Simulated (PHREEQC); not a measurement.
Metal-bearing waste water: speciation

A solution holds 0.00128 mol CdCl2, 0.00034 mol NiCl2, 6.4e-05 mol NaF and 0.0134 mol Na2SO4 per kg of water, at 25 °C. Closed to the air; pH follows from the charge balance.

Model: ion-association model, wateq4f.dat, run in PHREEQC.

Q: Give the saturation index SI = log(IAP/K) of Morenosite (NiSO4:7H2O), Cd(OH)2 (Cd(OH)2), before anything precipitates. Which could form?

A: Morenosite -3.85; Cd(OH)2 -3.85. All of them are undersaturated. (pH 6.66.)

A positive SI says that a solid can form, not how fast.
